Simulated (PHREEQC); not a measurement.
Part of a PHREEQC output (ion-association model, phreeqc.dat) (species under 1e-09 mol/kgw left out):

```
Initial solution 1.

-----------------------------Solution composition------------------------------

	Elements           Molality       Moles

	Cu(2)             2.900e-03   2.900e-03
	Na                3.600e-03   3.600e-03
	S(6)              5.250e-03   5.250e-03

----------------------------Description of solution----------------------------

                                       pH  =   3.089      Charge balance
                                       pe  =   4.000
    Specific Conductance (µS/cm,  15°C)  = 981
                        Density (g/cm³)  =   0.99986
                               Volume (L)  =   1.00091
                        Activity of water  =   1.000
                 Ionic strength (mol/kgw)  =   1.536e-02
                       Mass of water (kg)  =   1.000e+00
                 Total alkalinity (eq/kg)  =  -1.100e-03
                       Temperature (°C)  =  15.00
                  Electrical balance (eq)  =   1.110e-16
 Percent error, 100*(Cat-|An|)/(Cat+|An|)  =   0.00
                               Iterations  =   9
                                  Total H  = 1.110135e+02
                                  Total O  = 5.552722e+01

----------------------------Distribution of species----------------------------

                                               Log       Log       Log    mole V
   Species          Molality    Activity  Molality  Activity     Gamma  cm³/mol

   H+              9.057e-04   8.155e-04    -3.043    -3.089    -0.046      0.00
   H2O             5.551e+01   9.998e-01     1.744    -0.000     0.000     18.03
Cu(2)         2.900e-03
   Cu+2            2.198e-03   1.387e-03    -2.658    -2.858    -0.200    -26.31
   CuSO4           7.020e-04   7.044e-04    -3.154    -3.152     0.002     11.64
   CuOH+           1.923e-08   1.700e-08    -7.716    -7.770    -0.054     (0)
Na            3.600e-03
   Na+             3.556e-03   3.154e-03    -2.449    -2.501    -0.052     -1.96
   NaSO4-          4.449e-05   3.956e-05    -4.352    -4.403    -0.051     14.71
S(6)          5.250e-03
   SO4-2           4.309e-03   2.673e-03    -2.366    -2.573    -0.207     13.21
   CuSO4           7.020e-04   7.044e-04    -3.154    -3.152     0.002     11.64
   HSO4-           1.943e-04   1.720e-04    -3.712    -3.765    -0.053     39.53
   NaSO4-          4.449e-05   3.956e-05    -4.352    -4.403    -0.051     14.71

------------------------------Saturation indices-------------------------------

  Phase               SI** log IAP   log K(288 K,   1 atm)

  H2(g)           -14.21    -17.28   -3.07  H2
  H2O(g)           -1.77     -0.00    1.77  H2O
  O2(g)           -58.34    -61.15   -2.81  O2

**For a gas, SI = log10(fugacity). Fugacity = pressure * phi / 1 atm.
  For ideal gases, phi = 1.
```

### Question
What share of the S does its main species hold, and what mean charge does dissolved S carry?

### Answer
SO4-2 holds 82 % of the S; over all its species the charge per S is -1.69.

No solid was allowed to form. Rows of some solids may be left out of the saturation table. The pe isn't typed and stays at its default of 4, so the indices of metals, sulfur and redox gases mean little. Solids whose constants lack an enthalpy keep their 25 °C log K in the table.
